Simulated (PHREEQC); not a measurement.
Part of a PHREEQC output (ion-association model, wateq4f.dat) (species under 1e-09 mol/kgw left out):

```
Initial solution 1.

-----------------------------Solution composition------------------------------

	Elements           Molality       Moles

	Cl                1.900e-02   1.900e-02
	Mn(2)             9.500e-03   9.500e-03
	N(-3)             2.700e-03   2.700e-03
	S(-2)             2.700e-03   2.700e-03

----------------------------Description of solution----------------------------

                                       pH  =   8.175      Charge balance
                                       pe  =   4.000
                        Activity of water  =   0.999
                 Ionic strength (mol/kgw)  =   3.029e-02
                       Mass of water (kg)  =   1.000e+00
                 Total alkalinity (eq/kg)  =   2.700e-03
                       Temperature (°C)  =  20.00
                  Electrical balance (eq)  =  -2.108e-13
 Percent error, 100*(Cat-|An|)/(Cat+|An|)  =  -0.00
                               Iterations  =   5
                                  Total H  = 1.110260e+02
                                  Total O  = 5.550623e+01

----------------------------Distribution of species----------------------------

                                               Log       Log       Log    mole V
   Species          Molality    Activity  Molality  Activity     Gamma  cm³/mol

   OH-             1.203e-06   1.016e-06    -5.920    -5.993    -0.073     (0)
   H+              7.633e-09   6.676e-09    -8.117    -8.175    -0.058      0.00
   H2O             5.551e+01   9.994e-01     1.744    -0.000     0.000     18.05
Cl            1.900e-02
   Cl-             1.862e-02   1.574e-02    -1.730    -1.803    -0.073     (0)
   MnCl+           3.739e-04   3.194e-04    -3.427    -3.496    -0.068     (0)
   MnCl2           2.179e-06   2.195e-06    -5.662    -5.659     0.003     (0)
   MnCl3-          1.114e-08   9.516e-09    -7.953    -8.022    -0.068     (0)
Mn(2)         9.500e-03
   Mn+2            9.109e-03   4.979e-03    -2.041    -2.303    -0.262     (0)
   MnCl+           3.739e-04   3.194e-04    -3.427    -3.496    -0.068     (0)
   MnOH+           1.482e-05   1.266e-05    -4.829    -4.898    -0.068     (0)
   MnCl2           2.179e-06   2.195e-06    -5.662    -5.659     0.003     (0)
   MnCl3-          1.114e-08   9.516e-09    -7.953    -8.022    -0.068     (0)
N(-3)         2.700e-03
   NH4+            2.570e-03   2.185e-03    -2.590    -2.660    -0.070     (0)
   NH3             1.302e-04   1.302e-04    -3.885    -3.885     0.000     (0)
S(-2)         2.700e-03
   HS-             2.554e-03   2.157e-03    -2.593    -2.666    -0.073     (0)
   H2S             1.463e-04   1.473e-04    -3.835    -3.832     0.003     (0)
   S-2             5.176e-08   2.754e-08    -7.286    -7.560    -0.274     (0)

------------------------------Saturation indices-------------------------------

  Phase               SI** log IAP   log K(293 K,   1 atm)

  Birnessite       -5.20     38.40   43.60  MnO2
  H2(g)           -24.35    -27.48   -3.13  H2
  H2O(g)           -1.64     -0.00    1.64  H2O
  H2S(g)           -2.89     -3.83   -0.94  H2S
  Hausmannite       4.21     66.49   62.29  Mn3O4
  Manganite         0.88     26.22   25.34  MnOOH
  MnCl2:4H2O       -8.40     -5.91    2.49  MnCl2:4H2O
  MnS(Green)       -0.67      3.21    3.87  MnS
  NH3(g)           -5.76     -3.89    1.87  NH3
  Nsutite          -4.17     38.40   42.56  MnO2
  O2(g)           -36.21    -39.06   -2.85  O2
  Pyrochroite      -1.15     14.05   15.20  Mn(OH)2
  Pyrolusite       -3.80     38.40   42.19  MnO2
  Sulfur           15.56      0.44  -15.12  S

**For a gas, SI = log10(fugacity). Fugacity = pressure * phi / 1 atm.
  For ideal gases, phi = 1.
```

Problem. What share of the Mn does its main species hold, and what mean charge does dissolved Mn carry?

Solution. Mn+2 holds 96 % of the Mn; over all its species the charge per Mn is 1.96.

No solid was allowed to form. Complexes and solids missing from the database can't appear. The polysulfide entries of wateq4f.dat were taken out for this run. Rows of some solids may be left out of the saturation table. The pe isn't typed and stays at its default of 4, so the indices of metals, sulfur and redox gases mean little.
